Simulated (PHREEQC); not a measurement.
Part of a PHREEQC output (ion-association model, phreeqc.dat) (species under 1e-09 mol/kgw left out):

```
Initial solution 1.

-----------------------------Solution composition------------------------------

	Elements           Molality       Moles

	Cl                2.300e-01   2.300e-01
	K                 2.200e-02   2.200e-02
	Na                2.333e-01   2.333e-01
	P                 1.100e-02   1.100e-02
	S(6)              3.300e-03   3.300e-03

----------------------------Description of solution----------------------------

                                       pH  =   7.089      Charge balance
                                       pe  =   4.000
    Specific Conductance (µS/cm,  25°C)  = 24326
                        Density (g/cm³)  =   1.00819
                               Volume (L)  =   1.00751
                        Activity of water  =   0.992
                 Ionic strength (mol/kgw)  =   2.628e-01
                       Mass of water (kg)  =   1.000e+00
                 Total alkalinity (eq/kg)  =   7.700e-03
                       Temperature (°C)  =  25.00
                  Electrical balance (eq)  =   1.561e-17
 Percent error, 100*(Cat-|An|)/(Cat+|An|)  =   0.00
                               Iterations  =  10
                                  Total H  = 1.110267e+02
                                  Total O  = 5.556342e+01

----------------------------Distribution of species----------------------------

                                               Log       Log       Log    mole V
   Species          Molality    Activity  Molality  Activity     Gamma  cm³/mol

   OH-             1.801e-07   1.233e-07    -6.745    -6.909    -0.164     -3.37
   H+              1.034e-07   8.139e-08    -6.985    -7.089    -0.104      0.00
   H2O             5.551e+01   9.915e-01     1.744    -0.004     0.000     18.07
Cl            2.300e-01
   Cl-             2.300e-01   1.599e-01    -0.638    -0.796    -0.158     18.52
K             2.200e-02
   K+              2.183e-02   1.508e-02    -1.661    -1.821    -0.161      9.39
   KSO4-           9.395e-05   6.855e-05    -4.027    -4.164    -0.137     34.56
   KHPO4-          7.405e-05   5.402e-05    -4.130    -4.267    -0.137     38.86
Na            2.333e-01
   Na+             2.317e-01   1.704e-01    -0.635    -0.768    -0.133     -0.85
   NaHPO4-         8.365e-04   6.103e-04    -3.078    -3.214    -0.137     52.30
   NaSO4-          7.571e-04   5.524e-04    -3.121    -3.258    -0.137     18.18
P             1.100e-02
   HPO4-2          6.789e-03   1.837e-03    -2.168    -2.736    -0.568      8.53
   H2PO4-          3.300e-03   2.408e-03    -2.481    -2.618    -0.137     33.96
   NaHPO4-         8.365e-04   6.103e-04    -3.078    -3.214    -0.137     52.30
   KHPO4-          7.405e-05   5.402e-05    -4.130    -4.267    -0.137     38.86
   PO4-3           2.591e-07   1.017e-08    -6.587    -7.993    -1.406    -19.42
   H3PO4           2.716e-08   2.885e-08    -7.566    -7.540     0.026     47.41
S(6)          3.300e-03
   SO4-2           2.449e-03   6.467e-04    -2.611    -3.189    -0.578     16.33
   NaSO4-          7.571e-04   5.524e-04    -3.121    -3.258    -0.137     18.18
   KSO4-           9.395e-05   6.855e-05    -4.027    -4.164    -0.137     34.56
   HSO4-           6.945e-09   5.118e-09    -8.158    -8.291    -0.133     40.71

------------------------------Saturation indices-------------------------------

  Phase               SI** log IAP   log K(298 K,   1 atm)

  H2(g)           -22.23    -25.33   -3.10  H2
  H2O(g)           -1.51     -0.00    1.50  H2O
  Halite           -3.13     -1.56    1.57  NaCl
  O2(g)           -38.84    -41.73   -2.89  O2
  Sylvite          -3.52     -2.62    0.90  KCl

**For a gas, SI = log10(fugacity). Fugacity = pressure * phi / 1 atm.
  For ideal gases, phi = 1.
```

Q: What share of the P does its main species hold, and what mean charge does dissolved P carry?

A: HPO4-2 holds 62 % of the P; over all its species the charge per P is -1.62.

No solid was allowed to form. Rows of some solids may be left out of the saturation table. The pe isn't typed and stays at its default of 4, so the indices of metals, sulfur and redox gases mean little.
